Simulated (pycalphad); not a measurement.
Phase fractions of Al-1.362Si-0.5736C (wt.%)

CALPHAD calculation (pycalphad, COST 507 light-alloy database (1999)), 1 atm. The data set is of 1999 and partly superseded. Amounts are mole fractions of atoms.

```tsv
T (K)	liquid	AL4C3	AL8SIC7	fcc	AL4SIC4	diamond (Si)
1850	0.982	0.018	-	-	-	-
1800	0.978	0.022	-	-	-	-
1750	0.975	0.025	-	-	-	-
1700	0.973	0.027	-	-	-	-
1650	0.972	0.028	-	-	-	-
1600	0.971	0.029	-	-	-	-
1550	0.971	0.029	-	-	-	-
1500	0.970	0.030	-	-	-	-
1450	0.970	0.030	-	-	-	-
1400	0.970	0.030	-	-	-	-
1350	0.970	0.030	-	-	-	-
1300	0.970	0.030	-	-	-	-
1250	0.970	0.030	-	-	-	-
1200	0.970	0.030	-	-	-	-
1150	0.970	0.030	-	-	-	-
1100	0.970	0.030	-	-	-	-
1050	0.970	0.030	-	-	-	-
1000	0.970	0.030	-	-	-	-
950	0.971	-	0.029	-	-	-
900	0.121	-	0.029	0.850	-	-
850	-	-	-	0.971	0.029	-
800	-	-	-	0.971	0.029	trace
750	-	-	-	0.967	0.029	0.004
700	-	-	-	0.965	0.029	0.006
650	-	-	0.029	0.961	-	0.009
600	-	-	0.029	0.960	-	0.010
550	-	-	0.029	0.960	-	0.011
500	-	-	0.029	0.960	-	0.011
```

Database names, with the compositions (at.%) that they take in these runs: AL4C3: Al 57 C 43; AL8SIC7: Al 50 C 44 Si 6; AL4SIC4: Al 44 C 44 Si 11.
